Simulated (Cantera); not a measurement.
Charge: 1 mol C2H6, 0.2 mol O2, a varied amount of N2, equilibrated at 1250 K and 22.0 bar.

These are equilibrium values from Cantera (NASA tables, ideal gas, pure condensed phases), not measurements of a reactor. Candidate condensed phases: C, C6H6, C7H8, C8H18, H2O; 136 gas species. The numbers say what is thermodynamically allowed, not how fast it happens.

Q: What share of the C ends up in condensed phases as a function of n(N2) (mol), at 2.7, 5.3, 7.9, 11, 13, 16, 18, 21, 24, 26?

A: 
| n(N2) (mol) | C condensed (%) | as |
|---|---|---|
| 2.7 | 70.1 | C(graphite) |
| 5.3 | 72.4 | C(graphite) |
| 7.9 | 73.9 | C(graphite) |
| 11 | 75.0 | C(graphite) |
| 13 | 75.5 | C(graphite) |
| 16 | 76.1 | C(graphite) |
| 18 | 76.4 | C(graphite) |
| 21 | 76.8 | C(graphite) |
| 24 | 77.1 | C(graphite) |
| 26 | 77.3 | C(graphite) |
